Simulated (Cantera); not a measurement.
Feed: 1 mol c-C4F8, 2.8 mol F2, held at 2900 K and 18.0 mbar.

These are equilibrium values from Cantera (NASA tables, ideal gas, pure condensed phases), not measurements of a reactor. Candidate condensed phases: C; 13 gas species. The feed counts by its element totals alone. The numbers say what is thermodynamically allowed, not how fast it happens.

Base state: F 0.801, CF2 0.116, CF 0.0747, C3 0.00575, C 0.00105, C2 0.000572, CF3 0.000415, C5 7.69e-5 (mole fractions); condensed: C(graphite).

Problem. What changes in the equilibrium state with this change: c-C4F8 replaced by CHF3?

Solution. 
```csv
species,before,after
F,0.801,0.756
HF,0,0.123
CF2,0.116,0.0697
CF,0.0747,0.0475
H,0,0.000615
C5,7.69e-5,1.07e-5
C4,1.45e-5,2.98e-6
C3,0.00575,0.00176
C2F2,4.86e-5,1.96e-5
"C(graphite), mol",1.41,0
```
Further candidate phases: C6H6, C7H8, C8H18.
